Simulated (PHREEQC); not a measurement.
Part of a PHREEQC output (ion-association model, phreeqc.dat) (species under 1e-09 mol/kgw left out):

```
Initial solution 1.

-----------------------------Solution composition------------------------------

	Elements           Molality       Moles

	F                 7.980e-03   7.980e-03
	Tma               8.800e-04   8.800e-04

----------------------------Description of solution----------------------------

                                       pH  =   2.809      Charge balance
                                       pe  =   4.000
    Specific Conductance (µS/cm,  25°C)  = 679
                        Density (g/cm³)  =   0.99720
                               Volume (L)  =   1.00303
                        Activity of water  =   1.000
                 Ionic strength (mol/kgw)  =   2.513e-03
                       Mass of water (kg)  =   1.000e+00
                 Total alkalinity (eq/kg)  =  -7.100e-03
                       Temperature (°C)  =  25.00
                  Electrical balance (eq)  =  -7.465e-15
 Percent error, 100*(Cat-|An|)/(Cat+|An|)  =  -0.00
                               Iterations  =   7
                                  Total H  = 1.110195e+02
                                  Total O  = 5.550622e+01

----------------------------Distribution of species----------------------------

                                               Log       Log       Log    mole V
   Species          Molality    Activity  Molality  Activity     Gamma  cm³/mol

   H+              1.633e-03   1.552e-03    -2.787    -2.809    -0.022      0.00
   H2O             5.551e+01   9.998e-01     1.744    -0.000     0.000     18.07
F             7.980e-03
   HF              5.416e-03   5.419e-03    -2.266    -2.266     0.000     12.50
   F-              2.462e-03   2.329e-03    -2.609    -2.633    -0.024     -1.30
   HF2-            5.116e-05   4.842e-05    -4.291    -4.315    -0.024     22.08
Tma           8.800e-04
   Tma+            8.800e-04   8.327e-04    -3.056    -3.080    -0.024     (0)

------------------------------Saturation indices-------------------------------

  Phase               SI** log IAP   log K(298 K,   1 atm)

  H2(g)           -13.67    -16.77   -3.10  H2
  H2O(g)           -1.50     -0.00    1.50  H2O
  O2(g)           -55.95    -58.84   -2.89  O2

**For a gas, SI = log10(fugacity). Fugacity = pressure * phi / 1 atm.
  For ideal gases, phi = 1.
```

Task: What share of the F does its main species hold, and what mean charge does dissolved F carry?

Result: HF holds 68 % of the F; over all its species the charge per F is -0.31.

Precipitation was switched off in this run. Complexes and solids missing from the database can't appear. (CH3)4N+ isn't in the database: it is added as a free cation with an ion size of 4 Å. Rows of some solids may be left out of the saturation table. The pe isn't typed and stays at its default of 4, so the indices of metals, sulfur and redox gases mean little. The printed conductance leaves out ions that have no diffusion coefficient in the database.
